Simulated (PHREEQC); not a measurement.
PHREEQC input (Pitzer model, pitzer.dat):

```
SOLUTION 1
  temp 25
  units mol/kgw
  pH 7 charge
  S(6) 0.41
  Na 0.41
  Cl 4.8
  Fe 2.4
  Si 8.4e-05
END
```

Output:

```
Initial solution 1.

-----------------------------Solution composition------------------------------

	Elements           Molality       Moles

	Cl                4.800e+00   4.800e+00
	Fe                2.400e+00   2.400e+00
	Na                4.100e-01   4.100e-01
	S(6)              4.100e-01   4.100e-01
	Si                8.400e-05   8.400e-05

----------------------------Description of solution----------------------------

                                       pH  =  -0.147      Charge balance
                                       pe  =   4.000
    Specific Conductance (µS/cm,  25°C)  = 153008
                        Density (g/cm³)  =   1.25834
                               Volume (L)  =   1.07557
                        Activity of water  =   0.793
                 Ionic strength (mol/kgw)  =   8.200e+00
                       Mass of water (kg)  =   1.000e+00
                 Total alkalinity (eq/kg)  =  -4.100e-01
                       Temperature (°C)  =  25.00
                  Electrical balance (eq)  =  -1.340e-11
 Percent error, 100*(Cat-|An|)/(Cat+|An|)  =  -0.00
                               Iterations  =  28
                         Gamma iterations  =   7
                      Osmotic coefficient  =   1.54596
                         Density of water  =   0.99704
                                  Total H  = 1.114228e+02
                                  Total O  = 5.714655e+01

----------------------------Distribution of species----------------------------

                                                    MacInnes  MacInnes
                                MacInnes       Log       Log       Log    mole V
   Species          Molality    Activity  Molality  Activity     Gamma  cm³/mol

   H+              2.950e-01   1.403e+00    -0.530     0.147     0.677      0.00
   OH-             1.142e-13   5.724e-15   -12.942   -14.242    -1.300      7.50
   H2O             5.551e+01   7.933e-01     1.744    -0.101     0.000     18.07
Cl            4.800e+00
   Cl-             4.800e+00   3.205e+00     0.681     0.506    -0.175     20.39
Fe            2.400e+00
   Fe+2            2.400e+00   7.414e+00     0.380     0.870     0.490    -16.33
Na            4.100e-01
   Na+             4.100e-01   6.870e-01    -0.387    -0.163     0.224      1.70
S(6)          4.100e-01
   SO4-2           2.950e-01   1.577e-03    -0.530    -2.802    -2.272     28.34
   HSO4-           1.150e-01   2.107e-01    -0.939    -0.676     0.263     42.24
Si            8.400e-05
   H4SiO4          8.400e-05   8.369e-05    -4.076    -4.077    -0.002     52.08
   H3SiO4-         1.167e-13   8.796e-15   -12.933   -14.056    -1.123     30.65
   H2SiO4-2        1.812e-24   4.265e-28   -23.742   -27.370    -3.628     (0)

------------------------------Saturation indices-------------------------------

  Phase               SI** log IAP   log K(298 K,   1 atm)

  Chalcedony       -0.33     -3.88   -3.55  SiO2
  H2O(g)           -1.60     -0.10    1.50  H2O
  Halite           -1.24      0.34    1.58  NaCl
  Mirabilite       -2.89     -4.13   -1.24  Na2SO4:10H2O
  Quartz            0.10     -3.88   -3.98  SiO2
  SiO2(a)          -1.21     -3.88   -2.66  SiO2
  Thenardite       -2.83     -3.13   -0.30  Na2SO4

**For a gas, SI = log10(fugacity). Fugacity = pressure * phi / 1 atm.
  For ideal gases, phi = 1.
```

This is a speciation only: nothing precipitates in the calculation. In brines, pH and single-ion activities rest on the MacInnes convention. Rows of some solids may be left out of the saturation table. The pe isn't typed and stays at its default of 4, so the indices of metals, sulfur and redox gases mean little.
